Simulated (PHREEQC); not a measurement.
Predominance of Fe at 10 °C: total Fe 0.0001 mol/kgw, in an inert sodium salt; pH is set by adding NaOH or an inert acid, and the ionic strength runs from 0.0014 to 0.13 mol/kgw over the map. No CO2 enters from the air. The second axis is log10 of total F in mol/kgw; Fe is present as Fe(3), under 0.21 atm of O2. The run lets Goethite precipitate or redissolve, and no other solid.  Each point names the form that holds most of the Fe.

Equilibrium calculation in PHREEQC: ion-association model, wateq4f.dat.

```
log total F | pH from 1 to 13 in steps of 0.75
  -2.6 | 3 4 4 1 1 1 1 1 1 1 1 1 1 1 1 1 1
 -2.93 | 3 4 1 1 1 1 1 1 1 1 1 1 1 1 1 1 1
 -3.27 | 3 3 1 1 1 1 1 1 1 1 1 1 1 1 1 1 1
  -3.6 | 3 1 1 1 1 1 1 1 1 1 1 1 1 1 1 1 1
 -3.93 | 2 1 1 1 1 1 1 1 1 1 1 1 1 1 1 1 1
 -4.27 | 2 1 1 1 1 1 1 1 1 1 1 1 1 1 1 1 1
  -4.6 | 2 1 1 1 1 1 1 1 1 1 1 1 1 1 1 1 1
 -4.93 | 2 1 1 1 1 1 1 1 1 1 1 1 1 1 1 1 1
 -5.27 | 2 1 1 1 1 1 1 1 1 1 1 1 1 1 1 1 1
  -5.6 | 2 1 1 1 1 1 1 1 1 1 1 1 1 1 1 1 1
 -5.93 | 2 1 1 1 1 1 1 1 1 1 1 1 1 1 1 1 1
 -6.27 | 2 1 1 1 1 1 1 1 1 1 1 1 1 1 1 1 1
  -6.6 | 2 1 1 1 1 1 1 1 1 1 1 1 1 1 1 1 1
```

Key: 1 = Goethite (solid), 2 = Fe+3, 3 = FeF+2, 4 = FeF2+.

Phases and species missing from the database can't appear, and slow reactions may keep a real system off this map. Constants without temperature data keep their 25 °C values here. Fluoro complexes past AlF4- and FeF3 are missing from the database.
